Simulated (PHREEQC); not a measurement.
Part of a PHREEQC output (ion-association model, phreeqc.dat) (species under 1e-09 mol/kgw left out):

```
Initial solution 1.

-----------------------------Solution composition------------------------------

	Elements           Molality       Moles

	B                 1.840e-03   1.840e-03
	Na                9.720e-03   9.720e-03
	S(6)              8.800e-03   8.800e-03

----------------------------Description of solution----------------------------

                                       pH  =   2.282      Charge balance
                                       pe  =   4.000
    Specific Conductance (µS/cm,  20°C)  = 2901
                        Density (g/cm³)  =   0.99916
                               Volume (L)  =   1.00203
                        Activity of water  =   1.000
                 Ionic strength (mol/kgw)  =   2.206e-02
                       Mass of water (kg)  =   1.000e+00
                 Total alkalinity (eq/kg)  =  -7.880e-03
                       Temperature (°C)  =  20.00
                  Electrical balance (eq)  =   1.458e-11
 Percent error, 100*(Cat-|An|)/(Cat+|An|)  =   0.00
                               Iterations  =   9
                                  Total H  = 1.110258e+02
                                  Total O  = 5.554694e+01

----------------------------Distribution of species----------------------------

                                               Log       Log       Log    mole V
   Species          Molality    Activity  Molality  Activity     Gamma  cm³/mol

   H+              5.885e-03   5.218e-03    -2.230    -2.282    -0.052      0.00
   H2O             5.551e+01   9.996e-01     1.744    -0.000     0.000     18.05
B             1.840e-03
   H3BO3           1.840e-03   1.849e-03    -2.735    -2.733     0.002     38.83
Na            9.720e-03
   Na+             9.545e-03   8.297e-03    -2.020    -2.081    -0.061     -1.59
   NaSO4-          1.751e-04   1.527e-04    -3.757    -3.816    -0.059     14.87
S(6)          8.800e-03
   SO4-2           6.630e-03   3.793e-03    -2.178    -2.421    -0.243     14.22
   HSO4-           1.995e-03   1.729e-03    -2.700    -2.762    -0.062     40.01
   NaSO4-          1.751e-04   1.527e-04    -3.757    -3.816    -0.059     14.87

------------------------------Saturation indices-------------------------------

  Phase               SI** log IAP   log K(293 K,   1 atm)

  H2(g)           -12.60    -15.69   -3.09  H2
  H2O(g)           -1.63     -0.00    1.63  H2O
  O2(g)           -59.78    -62.64   -2.85  O2

**For a gas, SI = log10(fugacity). Fugacity = pressure * phi / 1 atm.
  For ideal gases, phi = 1.
```

Problem. What share of the Na does its main species hold, and what mean charge does dissolved Na carry?

Solution. Na+ holds 98 % of the Na; over all its species the charge per Na is 0.96.

This is a speciation only: nothing precipitates in the calculation. Rows of some solids may be left out of the saturation table. The pe isn't typed and stays at its default of 4, so the indices of metals, sulfur and redox gases mean little.
